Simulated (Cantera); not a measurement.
Standard-state values (1 bar) from the NASA 1993 polynomials, evaluated with Cantera. Values are per mole of reaction as written; species without (g) are pure solids or liquids, kept so even where they would boil at 1 bar.

Task: Between 300 and 973 K, where is each reaction favourable under standard conditions?
- Mg(OH)2 + 2 C3H8(g) + Mg ⇌ 2 MgO + 3 C2H6(g)

Result: 
- Mg(OH)2 + 2 C3H8(g) + Mg ⇌ 2 MgO + 3 C2H6(g): ΔG° is -352 kJ at 300 K and -410 kJ at 973 K; it stays negative (K > 1). ΔH° is -346 kJ and ΔS° 66 J/K at 973 K.
